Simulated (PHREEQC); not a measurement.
Part of a PHREEQC output (ion-association model, wateq4f.dat) (species under 1e-09 mol/kgw left out):

```
Initial solution 1.

-----------------------------Solution composition------------------------------

	Elements           Molality       Moles

	C(4)              6.200e-03   6.200e-03
	Li                5.200e-02   5.200e-02
	Na                1.240e-02   1.240e-02

----------------------------Description of solution----------------------------

                                       pH  =  11.218      Charge balance
                                       pe  =   4.000
                        Activity of water  =   0.998
                 Ionic strength (mol/kgw)  =   6.526e-02
                       Mass of water (kg)  =   1.000e+00
                 Total alkalinity (eq/kg)  =   6.440e-02
                       Total CO2 (mol/kg)  =   6.200e-03
                       Temperature (°C)  =  80.00
                  Electrical balance (eq)  =  -8.868e-15
 Percent error, 100*(Cat-|An|)/(Cat+|An|)  =  -0.00
                               Iterations  =   9
                                  Total H  = 1.110647e+02
                                  Total O  = 5.557696e+01

----------------------------Distribution of species----------------------------

                                               Log       Log       Log    mole V
   Species          Molality    Activity  Molality  Activity     Gamma  cm³/mol

   OH-             5.214e-02   4.029e-02    -1.283    -1.395    -0.112     (0)
   H2O             5.551e+01   9.980e-01     1.744    -0.001     0.000     18.54
C(4)          6.200e-03
   CO3-2           3.458e-03   1.383e-03    -2.461    -2.859    -0.398     (0)
   NaCO3-          2.601e-03   2.068e-03    -2.585    -2.684    -0.099     (0)
   HCO3-           1.406e-04   1.118e-04    -3.852    -3.952    -0.099     (0)
   NaHCO3          4.780e-07   4.853e-07    -6.321    -6.314     0.007     (0)
   CO2             1.455e-09   1.477e-09    -8.837    -8.831     0.007     (0)
Li            5.200e-02
   Li+             5.200e-02   4.168e-02    -1.284    -1.380    -0.096     (0)
Na            1.240e-02
   Na+             9.799e-03   7.720e-03    -2.009    -2.112    -0.104     (0)
   NaCO3-          2.601e-03   2.068e-03    -2.585    -2.684    -0.099     (0)
   NaHCO3          4.780e-07   4.853e-07    -6.321    -6.314     0.007     (0)

------------------------------Saturation indices-------------------------------

  Phase               SI** log IAP   log K(353 K,   1 atm)

  CO2(g)           -6.93     -8.83   -1.90  CO2
  H2(g)           -30.44    -33.79   -3.35  H2
  H2O(g)           -0.31     -0.00    0.31  H2O
  Nahcolite        -5.94     -6.06   -0.12  NaHCO3
  Natron           -7.58     -7.09    0.49  Na2CO3:10H2O
  O2(g)            -6.72     -9.82   -3.11  O2
  Thermonatrite    -6.89     -7.08   -0.19  Na2CO3:H2O
  Trona           -10.30    -13.15   -2.85  NaHCO3:Na2CO3:2H2O

**For a gas, SI = log10(fugacity). Fugacity = pressure * phi / 1 atm.
  For ideal gases, phi = 1.
```

Question: What share of the C does its main species hold, and what mean charge does dissolved C carry?

Answer: CO3-2 holds 56 % of the C; over all its species the charge per C is -1.56.

This is a speciation only: nothing precipitates in the calculation. At this temperature some constants are extrapolated from 25 °C, and those without enthalpy data are left unchanged. Rows of some solids may be left out of the saturation table. The pe isn't typed and stays at its default of 4, so the indices of metals, sulfur and redox gases mean little. Solids whose constants lack an enthalpy keep their 25 °C log K in the table.
